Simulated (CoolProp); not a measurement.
A single-stage vapour-compression cycle with the fluid: evaporating at 263.15 K (dew point), condensing at 323.15 K (bubble point), superheat 10 K, subcooling 2 K, compressor efficiency 0.8, no pressure losses. The same conditions are run with several fluids, on thermodynamics alone (safety and materials aside).

Values from CoolProp's reference Helmholtz-energy equation of state of each fluid (R1234yf: Lemmon 2022; R236FA: Pan 2012; R11: Jacobsen 1992; R1233zd(E): Akasaka 2022; isopentane: Lemmon 2006).

```tsv
fluid	cooling COP	pressure ratio	discharge temperature (K)	refrigerating effect (kJ/kg)	volumetric capacity (kJ/m³)
R1234yf	2.39	5.87	335.4	98.8	1180
R236FA	2.53	8.31	330.5	…	485
R11	…	9.20	362.8	148	…
R1233zd(E)	2.81	9.58	344.2	146	262
isopentane	2.76	9.35	332.6	255	181
```

Problem. Complete the blanks.

Solution. 
- R236FA, refrigerating effect (kJ/kg): 100
- R11, cooling COP: 2.93
- R11, volumetric capacity (kJ/m³): 233
